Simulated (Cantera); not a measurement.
A perfectly stirred reactor is fed with C2H4 : O2 : N2 = 1 : 2.31 : 8.68 (molar parts), at 0.930 bar; it is adiabatic with a 300 K inlet, and is followed from long to short residence time, starting on the burning branch (τ in s: 0.3, 0.14, 0.065, 0.03, 0.014, 0.0066, 0.0031, 0.0015, 0.00068, 0.00032, 0.00015, 7e-05).

Detailed kinetics in Cantera: GRI-Mech 3.0 (53 species, 325 reactions). GRI-Mech 3.0 was tuned for natural gas; its chemistry of ethylene as a main component is partial and can be far from experiment.

Predict: blow-out, bracketed by the residence times tried; x(C2H4) at τ = 0.300 s; x(O2) at τ = 0.300 s; x(CH2CO) at τ = 0.300 s; x(N2O) at τ = 0.300 s; x(H2O2) at τ = 0.300 s; x(C2H4) at τ = 3.10 ms; x(O2) at τ = 3.10 ms; x(CH2CO) at τ = 3.10 ms; x(N2O) at τ = 3.10 ms; x(H2O2) at τ = 3.10 ms.


| Quantity | Result |
|---|---|
| blow-out, bracketed by the residence times tried | burning at 70.0 µs, the shortest tried |
| x(C2H4) at τ = 0.300 s | 5.81e-7 |
| x(O2) at τ = 0.300 s | 0.000229 |
| x(CH2CO) at τ = 0.300 s | 1.38e-7 |
| x(N2O) at τ = 0.300 s | 2.32e-8 |
| x(H2O2) at τ = 0.300 s | 9.67e-9 |
| x(C2H4) at τ = 3.10 ms | 1.90e-5 |
| x(O2) at τ = 3.10 ms | 0.00254 |
| x(CH2CO) at τ = 3.10 ms | 3.42e-6 |
| x(N2O) at τ = 3.10 ms | 4.51e-8 |
| x(H2O2) at τ = 3.10 ms | 5.21e-8 |
